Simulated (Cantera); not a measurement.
A closed system holds: 1 mol Cu, 2.5 mol NH3, 27 mol CO, at 100 Torr.

These are equilibrium values from Cantera (NASA tables, ideal gas, pure condensed phases), not measurements of a reactor. Candidate condensed phases: C, C6H6, C7H8, C8H18, Cu, CuO, Cu(OH)2, Cu2O, H2O; 139 gas species. The numbers say what is thermodynamically allowed, not how fast it happens.

**Question.** At 1723 K, list the 5 most abundant gas species with their mole fractions, and the condensed phases.

**Answer.** CO 0.842, H2 0.117, N2 0.0390, Cu 0.00160, H 0.000171. Condensed: Cu(l).
